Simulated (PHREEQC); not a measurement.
PHREEQC input (ion-association model, phreeqc.dat):

```
SOLUTION 1
  temp 85
  pressure 10
  units mmol/kgw
  pH 7 charge
  P 11
  F 14
  Si 0.0015
END
```

Output (species under 1e-08 mol/kgw left out):

```
Initial solution 1.

-----------------------------Solution composition------------------------------

	Elements           Molality       Moles

	F                 1.400e-02   1.400e-02
	P                 1.100e-02   1.100e-02
	Si                1.500e-06   1.500e-06

----------------------------Description of solution----------------------------

                                       pH  =   2.292      Charge balance
                                       pe  =   4.000
    Specific Conductance (µS/cm,  85°C)  = 5325
                        Density (g/cm³)  =   0.96974
                               Volume (L)  =   1.03260
                        Activity of water  =   0.999
                 Ionic strength (mol/kgw)  =   5.529e-03
                       Mass of water (kg)  =   1.000e+00
                 Total alkalinity (eq/kg)  =  -2.500e-02
                       Temperature (°C)  =  85.00
                           Pressure (atm)  = 10.00
                  Electrical balance (eq)  =  -3.009e-15
 Percent error, 100*(Cat-|An|)/(Cat+|An|)  =  -0.00
                               Iterations  =   9
                                  Total H  = 1.110594e+02
                                  Total O  = 5.555022e+01

----------------------------Distribution of species----------------------------

                                               Log       Log       Log    mole V
   Species          Molality    Activity  Molality  Activity     Gamma  cm³/mol

   H+              5.528e-03   5.100e-03    -2.257    -2.292    -0.035      0.00
   H2O             5.551e+01   9.995e-01     1.744    -0.000     0.000     18.59
F             1.400e-02
   HF              1.335e-02   1.337e-02    -1.875    -1.874     0.001     13.97
   F-              5.840e-04   5.333e-04    -3.234    -3.273    -0.039     -2.88
   HF2-            3.278e-05   2.996e-05    -4.484    -4.523    -0.039     22.19
   SiF6-2          3.721e-07   2.619e-07    -6.429    -6.582    -0.153     41.80
P             1.100e-02
   H3PO4           6.089e-03   6.097e-03    -2.215    -2.215     0.001     49.10
   H2PO4-          4.911e-03   4.501e-03    -2.309    -2.347    -0.038     31.14
   HPO4-2          1.039e-07   7.313e-08    -6.983    -7.136    -0.153      2.44
Si            1.500e-06
   H4SiO4          1.128e-06   1.129e-06    -5.948    -5.947     0.001     49.23
   SiF6-2          3.721e-07   2.619e-07    -6.429    -6.582    -0.153     41.80

------------------------------Saturation indices-------------------------------

  Phase               SI** log IAP   log K(358 K,  10 atm)

  Chalcedony       -2.98     -5.95   -2.97  SiO2
  H2(g)           -12.83    -15.95   -3.13  H2
  H2O(g)           -0.25     -0.00    0.25  H2O
  O2(g)           -41.24    -44.36   -3.11  O2
  Quartz           -2.70     -5.95   -3.24  SiO2
  SiO2(a)          -3.64     -5.95   -2.30  SiO2

**For a gas, SI = log10(fugacity). Fugacity = pressure * phi / 1 atm.
  For ideal gases, phi = 1.
```

No solid was allowed to form. Complexes and solids missing from the database can't appear. Away from 25 °C the constants follow the database's enthalpies or fits; those with neither stay at their 25 °C values. SiF6-2 is the database's only silicon fluoride. Rows of some solids may be left out of the saturation table. The pe isn't typed and stays at its default of 4, so the indices of metals, sulfur and redox gases mean little. Solids whose constants lack an enthalpy keep their 25 °C log K in the table.
